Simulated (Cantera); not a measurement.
Standard-state values (1 bar) from the NASA 1993 polynomials, evaluated with Cantera. Values are per mole of reaction as written; species without (g) are pure solids or liquids, kept so even where they would boil at 1 bar.

Problem. Between 725 and 2725 K, where is each reaction favourable under standard conditions?
- H2(g) + B2O2(g) ⇌ 2 B + H2O2(g)
- 2 B + 3 OH(g) ⇌ B2O3(g) + 3 H(g)
- 2 H2O(g) + B2O2(g) ⇌ H2(g) + 2 HBO2(g)

Solution. 
- H2(g) + B2O2(g) ⇌ 2 B + H2O2(g): ΔG° is 415 kJ at 725 K and 661 kJ at 2725 K; it stays positive (K < 1). ΔH° is 439 kJ and ΔS° -81 J/K at 2725 K.
- 2 B + 3 OH(g) ⇌ B2O3(g) + 3 H(g): ΔG° is -351 kJ at 725 K and -516 kJ at 2725 K; it stays negative (K > 1). ΔH° is -379 kJ and ΔS° 50 J/K at 2725 K.
- 2 H2O(g) + B2O2(g) ⇌ H2(g) + 2 HBO2(g): ΔG° is -173 kJ at 725 K and -147 kJ at 2725 K; it stays negative (K > 1). ΔH° is -182 kJ and ΔS° -13 J/K at 2725 K.
